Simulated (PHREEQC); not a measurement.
Part of a PHREEQC output (ion-association model, phreeqc.dat) (species under 1e-09 mol/kgw left out):

```
Initial solution 1.

-----------------------------Solution composition------------------------------

	Elements           Molality       Moles

	B                 9.400e-04   9.400e-04
	C(4)              2.702e-04   2.702e-04  Equilibrium with CO2(g)
	Cl                3.400e-04   3.400e-04
	Li                3.400e-04   3.400e-04
	Na                2.800e-04   2.800e-04

----------------------------Description of solution----------------------------

                                       pH  =   7.616      Charge balance
                                       pe  =   4.000
    Specific Conductance (µS/cm,  25°C)  = 63
                        Density (g/cm³)  =   0.99709
                               Volume (L)  =   1.00301
                        Activity of water  =   1.000
                 Ionic strength (mol/kgw)  =   6.205e-04
                       Mass of water (kg)  =   1.000e+00
                 Total alkalinity (eq/kg)  =   2.800e-04
                       Total CO2 (mol/kg)  =   2.702e-04
                       Temperature (°C)  =  25.00
                  Electrical balance (eq)  =  -2.256e-12
 Percent error, 100*(Cat-|An|)/(Cat+|An|)  =  -0.00
                               Iterations  =  16
                                  Total H  = 1.110155e+02
                                  Total O  = 5.550983e+01

----------------------------Distribution of species----------------------------

                                               Log       Log       Log    mole V
   Species          Molality    Activity  Molality  Activity     Gamma  cm³/mol

   OH-             4.303e-07   4.182e-07    -6.366    -6.379    -0.012     -4.11
   H+              2.487e-08   2.420e-08    -7.604    -7.616    -0.012      0.00
   H2O             5.551e+01   1.000e+00     1.744    -0.000     0.000     18.07
B             9.400e-04
   H3BO3           9.176e-04   9.177e-04    -3.037    -3.037     0.000     39.23
   H2BO3-          2.245e-05   2.182e-05    -4.649    -4.661    -0.012     (0)
C(4)          2.702e-04
   HCO3-           2.560e-04   2.490e-04    -3.592    -3.604    -0.012     24.68
   CO2             1.354e-05   1.355e-05    -4.868    -4.868     0.000     34.43
   CO3-2           5.396e-07   4.824e-07    -6.268    -6.317    -0.049     -5.30
   NaHCO3          3.810e-08   3.810e-08    -7.419    -7.419     0.000      1.80
   NaCO3-          2.515e-09   2.445e-09    -8.599    -8.612    -0.012     -1.04
Cl            3.400e-04
   Cl-             3.400e-04   3.305e-04    -3.469    -3.481    -0.012     18.07
Li            3.400e-04
   Li+             3.400e-04   3.307e-04    -3.469    -3.481    -0.012     -1.42
Na            2.800e-04
   Na+             2.800e-04   2.722e-04    -3.553    -3.565    -0.012     -1.49
   NaHCO3          3.810e-08   3.810e-08    -7.419    -7.419     0.000      1.80
   NaCO3-          2.515e-09   2.445e-09    -8.599    -8.612    -0.012     -1.04

------------------------------Saturation indices-------------------------------

  Phase               SI** log IAP   log K(298 K,   1 atm)

  CO2(g)           -3.40     -4.87   -1.47  CO2	 Pressure   0.0 atm, phi 1.000
  H2(g)           -23.28    -26.38   -3.10  H2
  H2O(g)           -1.50     -0.00    1.50  H2O
  Halite           -8.62     -7.05    1.57  NaCl
  O2(g)           -36.72    -39.62   -2.89  O2

**For a gas, SI = log10(fugacity). Fugacity = pressure * phi / 1 atm.
  For ideal gases, phi = 1.
```

What share of the C does its main species hold, and what mean charge does dissolved C carry?

HCO3- holds 95 % of the C; over all its species the charge per C is -0.95.

No solid was allowed to form. Rows of some solids may be left out of the saturation table. The pe isn't typed and stays at its default of 4, so the indices of metals, sulfur and redox gases mean little.
